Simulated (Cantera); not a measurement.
A Cantera script and what it prints.

```python
import numpy as np
import cantera as ct

gas_names = [...]  # 136 gases of nasa_gas.yaml made of C, H, N, O
cond_names = """
    C(gr) C6H6(L) C7H8(L) C8H18(L),n-octa H2O(s) H2O(L)
""".split()


# ... load() reads the species with a 1 bar reference pressure and builds the phases ...
atoms = {
    'C2H2': {'C': 2, 'H': 2},
    'O2': {'O': 2},
    'N2': {'N': 2},
}
top_T = {'C(gr)': 4500}  # K; cautious upper limits of use, not melting points


# ... equilibrate(T, P, feed) seeds the gas with the atoms and calls Mixture.equilibrate('TP', solver="vcs", rtol=1e-11, max_steps=5000) ...
results = []
feed = {'C2H2': 1, 'O2': 0.01, 'N2': 31}  # mol
P = 290  # Pa
for T in [1275, 1375, 1475, 1575, 1675, 1775, 1875, 1975, 2075, 2175, 2275, 2375]:
    mix = equilibrate(T, P, feed)
    results.append((T, P, feed, dict(zip(mix.species_names, mix.species_moles))))

top = {s: max(r[3][s] / sum(r[3][g] for g in gas_names) for r in results) for s in gas_names}
cols = sorted((s for s in top if top[s] > 1e-05), key=lambda s: -top[s])[:6]
seen = [c for c in cond_names if any(r[3].get(c, 0) > 1e-12 for r in results)]
print("log10 of partial pressures in bar; condensed amounts in mol")
print(f"{'T/K':>10s}" + "".join(f"{s[:9]:>10s}" for s in cols + seen))
for T, P, feed, n in results:
    ng = sum(n[g] for g in gas_names)
    print(f"{T:10.4g}" + "".join(f"{np.log10(max(n[s] / ng * P / 1e5, 1e-99)):10.3f}" for s in cols)
          + "".join(f"{n.get(c, 0):10.4g}" for c in seen))
```

It prints:

```
log10 of partial pressures in bar; condensed amounts in mol
       T/K        N2        H2         H       HCN        CN        CO     C(gr)
      1275    -2.552    -4.043    -8.154    -7.086   -14.006    -5.742     1.979
      1375    -2.552    -4.044    -7.487    -6.692   -12.701    -5.742     1.978
      1475    -2.552    -4.044    -6.909    -6.352   -11.575    -5.742     1.975
      1575    -2.552    -4.046    -6.404    -6.056   -10.592    -5.742      1.97
      1675    -2.552    -4.050    -5.960    -5.797    -9.729    -5.742     1.962
      1775    -2.552    -4.057    -5.567    -5.570    -8.964    -5.742     1.949
      1875    -2.552    -4.070    -5.218    -5.371    -8.281    -5.742      1.93
      1975    -2.553    -4.092    -4.910    -5.197    -7.668    -5.743     1.904
      2075    -2.554    -4.131    -4.640    -5.050    -7.116    -5.744     1.872
      2175    -2.556    -4.194    -4.408    -4.931    -6.615    -5.745     1.833
      2275    -2.558    -4.291    -4.216    -4.843    -6.159    -5.747     1.792
      2375    -2.560    -4.431    -4.066    -4.788    -5.742    -5.749     1.748
```

These are equilibrium values from Cantera (NASA tables, ideal gas, pure condensed phases), not measurements of a reactor.
